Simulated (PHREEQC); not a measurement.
0.031 g of hydrous ferric oxide (600 m²/g; 0.2 weak and 0.005 strong sites per Fe, Dzombak-Morel constants, diffuse double layer) in 1 kg of water with 0.05 mol/kgw of an inert sodium salt and 0.0025 mmol/kgw CuSO4, at 25 °C; the pH is set by adding NaOH or the inert anion's acid. O2 is buffered at 0.21 atm. CO2 from the air is kept out. No solid was allowed to form.

Base run: PHREEQC, ion-association model, wateq4f.dat. Each further column changes one thing. The table gives Cu sorbed (%).

| pH | base | no electrostatic term (-no_edl) | background salt from 0.05 to 0.005 mol/kgw | oxide from 0.031 to 0.15 g/kgw | 1.2e-05 mol/kgw ZnCl2 added |
|---|---|---|---|---|---|
| 4 | 0.3 | 0.4 | 0.3 | 1.5 | 0.3 |
| 5.33 | 35.1 | … | 34.4 | 75.9 | 34.5 |
| 6.67 | 97.9 | 99.5 | 97.9 | 99.8 | 96.3 |
| 8 | 99.3 | 99.5 | 99.3 | 99.9 | 96.8 |
| 9.33 | 98.9 | 81.5 | 99.2 | 99.9 | 93.8 |
| 10.67 | 96.8 | 2.8 | 98.6 | 99.7 | 83.9 |
| 12 | 71.6 | … | … | 96.0 | 40.1 |

Q: Some entries are withheld; supply them.

A: 
- 5.33, no electrostatic term (-no_edl): 51.0
- 12, no electrostatic term (-no_edl): 0.0
- 12, background salt from 0.05 to 0.005 mol/kgw: 89.0

The database's constant for dissolved Cu(OH)2 is higher than later reviews accept. In at least one series the solution becomes supersaturated in solids that the run did not let form, among them Tenorite.
